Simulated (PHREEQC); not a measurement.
A solution holds 0.25 mol/kgw CdSO4, 0.069 mol/kgw H3BO3 and 0.0009 mol/kgw FeSO4, at 25 °C. Closed to the air; pH follows from the charge balance.

The numbers come from PHREEQC with the ion-association model, phreeqc.dat.

Task: Give the saturation index SI = log(IAP/K) of Melanterite (FeSO4:7H2O), Cd(OH)2 (Cd(OH)2), before anything precipitates. Which could form?

Result: Melanterite -3.53; Cd(OH)2 -4.56. All of them are undersaturated. (pH 5.31.)
